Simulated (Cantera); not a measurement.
Cantera with NASA thermochemical tables; ideal gases at 1 bar, condensed phases pure. Values are per mole of reaction as written; species without (g) are pure solids or liquids, kept so even where they would boil at 1 bar.

H2(g) + 2 CsCl + 2 NH3(g) → 2 NH4Cl + 2 Cs, with ΔH° = 348.5 kJ and ΔS° = -358.0 J/K at 300 K.

Q: How far is the shortcut ΔG° ≈ ΔH°(300 K) − T·ΔS°(300 K) from the full temperature-dependent value at 498, 548, 598, 648, 698, 748 K?

A: 
| T (K) | shortcut (kJ) | full (kJ) | difference (kJ) | difference in log10 K | condensed phases |
|---|---|---|---|---|---|
| 498 | 526.8 | 520.9 | 5.8 | -0.61 | CsCl(s), NH4Cl(s), Cs(l) |
| 548 | 544.7 | 536.2 | 8.5 | -0.81 | CsCl(s), NH4Cl(s), Cs(l) |
| 598 | 562.6 | 551.3 | 11.3 | -0.99 | CsCl(s), NH4Cl(s), Cs(l) |
| 648 | 580.5 | 566.3 | 14.2 | -1.14 | CsCl(s), NH4Cl(s), Cs(l) |
| 698 | 598.4 | 581.2 | 17.2 | -1.29 | CsCl(s), NH4Cl(s), Cs(l) |
| 748 | 616.3 | 596.0 | 20.3 | -1.42 | CsCl(s), NH4Cl(s), Cs(l) |
The shortcut ignores heat capacities and the phase changes listed.
